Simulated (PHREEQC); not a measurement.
0.036 g of hydrous ferric oxide (600 m²/g; 0.2 weak and 0.005 strong sites per Fe, Dzombak-Morel constants, diffuse double layer) in 1 kg of water with 0.001 mol/kgw of an inert sodium salt and 3.7e-07 mol NaAsO2, at 25 °C; the pH is set by adding NaOH or the inert anion's acid. The system is closed to oxygen. No CO2 enters from the air. Nothing may precipitate in this run.

Base run: PHREEQC, ion-association model, wateq4f.dat. Each further column changes one thing. The table gives As sorbed (%).

```json
[
 {"pH": "4", "base": "92.9", "background salt from 0.001 to 0.0001 mol/kgw": "93.7", "oxide from 0.036 to 0.18 g/kgw": "98.5"},
 {"pH": "4.75", "base": "93.7", "background salt from 0.001 to 0.0001 mol/kgw": "94.0", "oxide from 0.036 to 0.18 g/kgw": "98.7"},
 {"pH": "5.88", "base": "94.0", "background salt from 0.001 to 0.0001 mol/kgw": "94.1", "oxide from 0.036 to 0.18 g/kgw": "98.8"},
 {"pH": "6.62", "base": "94.1", "background salt from 0.001 to 0.0001 mol/kgw": "94.1", "oxide from 0.036 to 0.18 g/kgw": "98.8"},
 {"pH": "7.38", "base": "94.0", "background salt from 0.001 to 0.0001 mol/kgw": "94.0", "oxide from 0.036 to 0.18 g/kgw": "98.7"},
 {"pH": "8.12", "base": "93.5", "background salt from 0.001 to 0.0001 mol/kgw": "93.6", "oxide from 0.036 to 0.18 g/kgw": "98.6"},
 {"pH": "9.25", "base": "87.3", "background salt from 0.001 to 0.0001 mol/kgw": "87.5", "oxide from 0.036 to 0.18 g/kgw": "97.2"},
 {"pH": "10", "base": "65.5", "background salt from 0.001 to 0.0001 mol/kgw": "66.0", "oxide from 0.036 to 0.18 g/kgw": "90.5"}
]
```
